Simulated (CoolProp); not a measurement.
CF3OCH3 (HFE-143m) at several states: density (kg/m³) from the reference equation and from simpler models built on Tc = 377.9 K, pc = 3645 kPa, ω = 0.289; each cubic takes its own stable root.

Values from CoolProp's reference Helmholtz-energy equation of state, Akasaka 2012.

| T (K) | p (kPa) | phase | reference |
|---|---|---|---|
| 264.3 | 27.5 | gas | 1.265 |
| 388 | 2130 | gas | 85.32 |
| 388.7 | 4020 | supercritical | 279.6 |
| 411.4 | 5730 | supercritical | 392.6 |
| 351.4 | 7200 | liquid | 948.3 |
| 344.4 | 503 | gas | 18.99 |

Question: How far does each simpler model (van der Waals, Redlich-Kwong, Soave-Redlich-Kwong, Peng-Robinson) lie from the reference over these 6 states: mean and median of the absolute difference, and the worst?

Answer: 
- van der Waals: mean 8.3 %, median 2.8 %, worst -38.2 % at 351.4 K and 7200 kPa
- Redlich-Kwong: mean 4.3 %, median 1.5 %, worst -19.7 % at 351.4 K and 7200 kPa
- Soave-Redlich-Kwong: mean 7.2 %, median 5.4 %, worst -17.6 % at 351.4 K and 7200 kPa
- Peng-Robinson: mean 3.3 %, median 1.7 %, worst -8.3 % at 411.4 K and 5730 kPa
